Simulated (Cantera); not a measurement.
Counterflow diffusion flame

A counterflow diffusion flame at 1.48 atm, nozzles 20 mm apart: fuel side 43.5 % C2H4, 56.5 % N2 at 450 K, oxidiser side 24.0 % O2, 76.0 % N2 at 575 K, fuel mass flux 0.96 times the oxidiser's; mixture-averaged transport, no radiation.

Cantera simulation using GRI-Mech 3.0 (53 species, 325 reactions); the numbers are that mechanism's predictions, not measurements. GRI-Mech 3.0 was tuned for natural gas; its chemistry of ethylene as a main component is partial and can be far from experiment. GRI-Mech 3.0 has no aromatics or soot, which form on the fuel side of real flames. The maximum strain rate includes the flame's own expansion and is several times the mean.

| oxidiser flux (kg/m²/s) | max strain (1/s) | mean strain (1/s) | T max (K) | peak x OH | peak x H | peak x NO | peak x CO | peak x C2H2 |
|---|---|---|---|---|---|---|---|---|
| 0.38 | 186 | 37.1 | 2318 | 0.00924 | 0.00404 | 0.000614 | 0.0989 | 0.0666 |
| 0.51 | 244 | 49.8 | 2300 | 0.00934 | 0.00428 | 0.000578 | 0.0975 | 0.0661 |
| 0.69 | 323 | 67.4 | 2283 | 0.00940 | 0.00453 | 0.000546 | 0.0961 | 0.0656 |
| 0.93 | 428 | 90.9 | 2268 | 0.00946 | 0.00478 | 0.000518 | 0.0949 | 0.0650 |
| 1.3 | 587 | 127 | 2253 | 0.00955 | 0.00511 | 0.000491 | 0.0938 | 0.0644 |
| 1.7 | 757 | 166 | 2238 | 0.00955 | 0.00536 | 0.000466 | 0.0929 | 0.0638 |
| 2.3 | 1010 | 225 | 2222 | 0.00952 | 0.00564 | 0.000435 | 0.0920 | 0.0631 |
| 3.1 | 1330 | 303 | 2203 | 0.00943 | 0.00592 | 0.000402 | 0.0912 | 0.0621 |
| 4.2 | 1780 | 410 | 2183 | 0.00928 | 0.00617 | 0.000364 | 0.0905 | 0.0609 |
| 5.8 | 2410 | 567 | 2159 | 0.00907 | 0.00642 | 0.000321 | 0.0900 | 0.0593 |
x: mole fraction; the columns are a selection and need not sum to one.
